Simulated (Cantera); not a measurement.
Input: 1 mol FeS2, a varied amount of SO3, 39 mol N2, at 0.133 bar.

Equilibrium computed with Cantera from the NASA thermochemical tables; the gas is ideal and each condensed phase is pure. Candidate condensed phases: Fe, FeO, FeS, FeSO4, FeS2, Fe2O3, Fe2(SO4)3, Fe3O4, S; 19 gas species. FeS: taken at fixed stoichiometry. Equilibrium is a limit: real reactors are often held back by kinetics, nucleation or transport.

Stable condensed phases, one row left out:

```
T in K \ n(SO3) in mol
         0.056 0.078  0.11  0.15  0.21  0.29   0.4  0.55  0.76   1.1   1.5     2   2.8
    925      A     A     A     A     A     A     A     A     A     A     A     B     B
    900      A     A     A     A     A     A     A     A     A     A     A     B     B
    875      A     A     A     A     A     A     A     A     A     A     A     B     B
    850      C     C     C     C     C     C     C     A     A     A     A     B     B
    800      C     C     C     C     C     C     C     C     C     D     D     D     D
    775      C     C     C     C     D     D     D     D     D     D     D     D     D
    750      D     D     D     D     D     D     D     D     D     D     D     D     D
    725      D     D     D     D     D     D     D     D     D     D     D     D     D
    700      D     D     D     D     D     D     D     D     D     D     D     D     D
```

A: FeS; B: FeS + Fe3O4; C: FeS + FeS2; D: FeS2 + Fe3O4.

### Question
Give the row for 825 K.

### Answer
0.056: FeS + FeS2; 0.078: FeS + FeS2; 0.11: FeS + FeS2; 0.15: FeS + FeS2; 0.21: FeS + FeS2; 0.29: FeS + FeS2; 0.4: FeS + FeS2; 0.55: FeS + FeS2; 0.76: FeS + FeS2; 1.1: FeS + FeS2; 1.5: FeS + FeS2; 2: FeS + Fe3O4; 2.8: FeS + Fe3O4.
